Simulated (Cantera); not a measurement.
A closed system holds: 1 mol TiCl4, 0.12 mol H2O, 99 mol N2, at 1975 K and 435 Torr.

These are equilibrium values from Cantera (NASA tables, ideal gas, pure condensed phases), not measurements of a reactor. Candidate condensed phases: H2O, NH4Cl, Ti, TiCl2, TiCl3, TiCl4, TiN, TiO, TiO2, Ti2O3, Ti3O5, Ti4O7; 38 gas species. The tables' values for TiCl2 are old estimates; treat these amounts as uncertain. Condensed phases not in the tables: Magnéli phases beyond Ti4O7. Rates play no part.

Base state: N2 0.983, Cl 0.00520, TiCl3 0.00492, TiCl4 0.00413, HCl 0.00238, TiOCl2 0.000345, TiCl2 5.09e-5, Cl2 3.49e-5 (mole fractions); condensed: Ti4O7(l).

### Question
What changes in the equilibrium state with this change: H2O from 0.12 to 20 mol?

### Answer
| species | before | after |
|---|---|---|
| N2 | 0.983 | 0.817 |
| H2O | 8.29e-8 | 0.147 |
| HCl | 0.00238 | 0.0321 |
| TiOCl2 | 0.000345 | 3.79e-8 |
| TiCl3 | 0.00492 | <1e-9 |
| TiCl4 | 0.00413 | <1e-9 |
| O2 | 4.69e-9 | 0.000493 |
| TiCl2 | 5.09e-5 | <1e-9 |
| Ti4O7(l), mol | 0.0121 | 0 |
| TiO2(rutile), mol | 0 | 1.000 |
Gases not in the tables: TiO(OH)2.
